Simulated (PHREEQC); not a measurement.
PHREEQC input (ion-association model, wateq4f.dat):

```
SOLUTION 1
  temp 10
  units mol/kgw
  pH 7 charge
  N(5) 0.01956
  Na 0.018
  Mn(2) 0.00078
  S(6) 0.046
  Ni 0.046
END
```

Output (species under 1e-10 mol/kgw left out):

```
Initial solution 1.

-----------------------------Solution composition------------------------------

	Elements           Molality       Moles

	Mn(2)             7.800e-04   7.800e-04
	N(5)              1.956e-02   1.956e-02
	Na                1.800e-02   1.800e-02
	Ni                4.600e-02   4.600e-02
	S(6)              4.600e-02   4.600e-02

----------------------------Description of solution----------------------------

                                       pH  =   6.270      Charge balance
                                       pe  =   4.000
                        Activity of water  =   0.998
                 Ionic strength (mol/kgw)  =   1.353e-01
                       Mass of water (kg)  =   1.000e+00
                 Total alkalinity (eq/kg)  =  -1.227e-16
                       Temperature (°C)  =  10.00
                  Electrical balance (eq)  =  -3.051e-14
 Percent error, 100*(Cat-|An|)/(Cat+|An|)  =  -0.00
                               Iterations  =   6
                                  Total H  = 1.110124e+02
                                  Total O  = 5.574890e+01

----------------------------Distribution of species----------------------------

                                               Log       Log       Log    mole V
   Species          Molality    Activity  Molality  Activity     Gamma  cm³/mol

   H+              6.574e-07   5.367e-07    -6.182    -6.270    -0.088      0.00
   OH-             7.321e-09   5.440e-09    -8.135    -8.264    -0.129     (0)
   H2O             5.551e+01   9.981e-01     1.744    -0.001     0.000     18.02
Mn(2)         7.800e-04
   Mn+2            5.318e-04   1.994e-04    -3.274    -3.700    -0.426     (0)
   MnSO4           2.480e-04   2.559e-04    -3.605    -3.592     0.014     (0)
   Mn(NO3)2        1.640e-07   1.692e-07    -6.785    -6.771     0.014     (0)
   MnOH+           3.424e-09   2.630e-09    -8.466    -8.580    -0.114     (0)
N(5)          1.956e-02
   NO3-            1.956e-02   1.434e-02    -1.709    -1.843    -0.135     (0)
   Mn(NO3)2        1.640e-07   1.692e-07    -6.785    -6.771     0.014     (0)
Na            1.800e-02
   Na+             1.724e-02   1.327e-02    -1.763    -1.877    -0.114     (0)
   NaSO4-          7.582e-04   5.870e-04    -3.120    -3.231    -0.111     (0)
Ni            4.600e-02
   Ni+2            2.938e-02   1.031e-02    -1.532    -1.987    -0.455     (0)
   NiSO4           1.659e-02   1.712e-02    -1.780    -1.767     0.014     (0)
   Ni(SO4)2-2      2.926e-05   1.027e-05    -4.534    -4.988    -0.455     (0)
   NiOH+           1.133e-06   8.718e-07    -5.946    -6.060    -0.114     (0)
   Ni(OH)2         3.456e-09   3.565e-09    -8.461    -8.448     0.014     (0)
S(6)          4.600e-02
   SO4-2           2.834e-02   9.753e-03    -1.548    -2.011    -0.463     (0)
   NiSO4           1.659e-02   1.712e-02    -1.780    -1.767     0.014     (0)
   NaSO4-          7.582e-04   5.870e-04    -3.120    -3.231    -0.111     (0)
   MnSO4           2.480e-04   2.559e-04    -3.605    -3.592     0.014     (0)
   Ni(SO4)2-2      2.926e-05   1.027e-05    -4.534    -4.988    -0.455     (0)
   HSO4-           4.929e-07   3.748e-07    -6.307    -6.426    -0.119     (0)

------------------------------Saturation indices-------------------------------

  Phase               SI** log IAP   log K(283 K,   1 atm)

  Birnessite      -14.22     29.38   43.60  MnO2
  Bunsenite        -2.83     10.55   13.38  NiO
  H2(g)           -20.54    -23.62   -3.08  H2
  H2O(g)           -1.92     -0.00    1.92  H2O
  Hausmannite     -17.88     47.06   64.94  Mn3O4
  Manganite        -6.23     19.11   25.34  MnOOH
  Mirabilite       -3.92     -5.77   -1.85  Na2SO4:10H2O
  MnSO4            -8.98     -5.71    3.27  MnSO4
  Morenosite       -1.53     -4.00   -2.47  NiSO4:7H2O
  Ni(OH)2           0.93     10.55    9.62  Ni(OH)2
  Ni4(OH)6SO4      -4.34     27.66   32.00  Ni4(OH)6SO4
  Nsutite         -13.18     29.38   42.56  MnO2
  O2(g)           -47.47    -50.23   -2.77  O2
  Pyrochroite      -6.36      8.84   15.20  Mn(OH)2
  Pyrolusite      -14.53     29.38   43.91  MnO2
  Retgersite       -1.92     -4.00   -2.08  NiSO4:6H2O
  Thenardite       -5.61     -5.76   -0.16  Na2SO4

**For a gas, SI = log10(fugacity). Fugacity = pressure * phi / 1 atm.
  For ideal gases, phi = 1.
```

Precipitation was switched off in this run. In wateq4f.dat the enthalpy of Ni(OH)2 has the wrong sign, so its saturation index can't be trusted away from 25 °C. Away from 25 °C the constants follow the database's enthalpies or fits; those with neither stay at their 25 °C values. Rows of some solids may be left out of the saturation table. The pe isn't typed and stays at its default of 4, so the indices of metals, sulfur and redox gases mean little. Solids whose constants lack an enthalpy keep their 25 °C log K in the table.
